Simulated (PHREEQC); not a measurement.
Dissolve 55 mmol/kgw NaCl and 0.05 mmol/kgw K2HPO4 at 87 °C. It is in equilibrium with CO2 at log p = -3.5 (atm). Otherwise closed; pH follows from the charge balance.

Computed with PHREEQC (ion-association model, wateq4f.dat).

This is a speciation only: nothing precipitates in the calculation.

Problem. Estimate the pH.

Solution. pH 6.92.

Problem. In which forms is C present?

Solution. HCO3- 80 %, CO2 18 %, NaHCO3 1.6 %, NaCO3- 0.5 % of the C.

Species that the database lacks are ignored. H3PO4, which wateq4f.dat lacks, is added to it with the constant of phreeqc.dat. At this temperature some constants are extrapolated from 25 °C, and those without enthalpy data are left unchanged.
